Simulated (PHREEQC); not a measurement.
Make-up at 25 °C: 0.0035 mol/kgw (CH3)4NF and 4.2e-05 mol/kgw NaH2PO4. Closed to the air; pH follows from the charge balance.

Model: ion-association model, phreeqc.dat, run in PHREEQC.

Each row changes one thing in this solution. No solid was allowed to form.

```
case                                        pH  ionic strength (mol/kgw)  H2PO4- (mol/kgw)  HPO4-2 (mol/kgw)
---------------------------------------  -----  ------------------------  ----------------  ----------------
as made                                   6.16                   0.00355           3.79e-5           4.14e-6
temperature from 25 to 85 °C              6.33                   0.00355           3.45e-5           7.45e-6
0.00032 mol/kgw HBr added                 4.25                   0.00360           4.16e-5           5.55e-8
0.0011 mol/kgw TMAH added                10.99                   0.00469               ___           3.95e-5
NaH2PO4 from 4.2e-05 to 8.4e-05 mol/kgw   6.01                   0.00359           7.80e-5           5.95e-6
NaH2PO4 from 4.2e-05 to 0.00021 mol/kgw   5.80                   0.00372          0.000200           9.56e-6
diluted 2-fold with water                 6.21                   0.00177           1.88e-5           2.18e-6
(CH3)4NF left out                         5.80                   4.52e-5           4.04e-5               ___
(CH3)4NF from 0.0035 to 0.00175 mol/kgw   6.05                       ___           3.89e-5           3.14e-6
```

Question: What belongs in the gaps?

Answer: 
- 0.0011 mol/kgw TMAH added, H2PO4- (mol/kgw): 5.29e-9
- (CH3)4NF left out, HPO4-2 (mol/kgw): 1.61e-6
- (CH3)4NF from 0.0035 to 0.00175 mol/kgw, ionic strength (mol/kgw): 0.00180

(CH3)4N+ isn't in the database: it is added as a free cation with an ion size of 4 Å. At this temperature some constants are extrapolated from 25 °C, and those without enthalpy data are left unchanged.
